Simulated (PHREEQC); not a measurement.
PHREEQC input (ion-association model, wateq4f.dat):

```
SOLUTION 1
  temp 25
  units mol/kgw
  pH 7 charge
  F 0.0404
  Si 0.0019
  N(-3) 0.0038
  S(6) 0.0103
END
```

Output (species under 1e-08 mol/kgw left out):

```
Initial solution 1.

-----------------------------Solution composition------------------------------

	Elements           Molality       Moles

	F                 4.040e-02   4.040e-02
	N(-3)             3.800e-03   3.800e-03
	S(6)              1.030e-02   1.030e-02
	Si                1.900e-03   1.900e-03

----------------------------Description of solution----------------------------

                                       pH  =   1.823      Charge balance
                                       pe  =   4.000
                        Activity of water  =   0.999
                 Ionic strength (mol/kgw)  =   2.799e-02
                       Mass of water (kg)  =   1.000e+00
                 Total alkalinity (eq/kg)  =  -5.720e-02
                       Temperature (°C)  =  25.00
                  Electrical balance (eq)  =  -3.648e-15
 Percent error, 100*(Cat-|An|)/(Cat+|An|)  =  -0.00
                               Iterations  =  11
                                  Total H  = 1.110772e+02
                                  Total O  = 5.554742e+01

----------------------------Distribution of species----------------------------

                                               Log       Log       Log    mole V
   Species          Molality    Activity  Molality  Activity     Gamma  cm³/mol

   H+              1.713e-02   1.502e-02    -1.766    -1.823    -0.057      0.00
   H2O             5.551e+01   9.990e-01     1.744    -0.000     0.000     18.07
F             4.040e-02
   HF              2.436e-02   2.452e-02    -1.613    -1.610     0.003     (0)
   SiF6-2          1.900e-03   1.026e-03    -2.721    -2.989    -0.268     (0)
   H2F2            1.557e-03   1.567e-03    -2.808    -2.805     0.003     (0)
   F-              1.283e-03   1.088e-03    -2.892    -2.963    -0.072     (0)
   HF2-            1.207e-04   1.024e-04    -3.918    -3.990    -0.072     (0)
N(-3)         3.800e-03
   NH4+            3.666e-03   3.129e-03    -2.436    -2.505    -0.069     (0)
   NH4SO4-         1.340e-04   1.149e-04    -3.873    -3.940    -0.067     (0)
S(6)          1.030e-02
   SO4-2           5.293e-03   2.850e-03    -2.276    -2.545    -0.269     (0)
   HSO4-           4.873e-03   4.162e-03    -2.312    -2.381    -0.068     (0)
   NH4SO4-         1.340e-04   1.149e-04    -3.873    -3.940    -0.067     (0)
Si            1.900e-03
   SiF6-2          1.900e-03   1.026e-03    -2.721    -2.989    -0.268     (0)

------------------------------Saturation indices-------------------------------

  Phase               SI** log IAP   log K(298 K,   1 atm)

  Chalcedony       -4.55     -8.10   -3.55  SiO2
  Cristobalite     -4.51     -8.10   -3.59  SiO2
  H2(g)           -11.65    -14.80   -3.15  H2
  H2O(g)           -1.51     -0.00    1.51  H2O
  NH3(g)          -11.70     -9.93    1.77  NH3
  O2(g)           -59.90    -62.79   -2.89  O2
  Quartz           -4.12     -8.10   -3.98  SiO2
  Silicagel        -5.08     -8.10   -3.02  SiO2
  SiO2(a)          -5.39     -8.10   -2.71  SiO2

**For a gas, SI = log10(fugacity). Fugacity = pressure * phi / 1 atm.
  For ideal gases, phi = 1.
```

No solid was allowed to form. Complexes and solids missing from the database can't appear. wateq4f.dat counts part of the HF as a dimer, H2F2, which phreeqc.dat doesn't know; its constant is uncertain. SiF6-2 is the database's only silicon fluoride. Rows of some solids may be left out of the saturation table. The pe isn't typed and stays at its default of 4, so the indices of metals, sulfur and redox gases mean little.
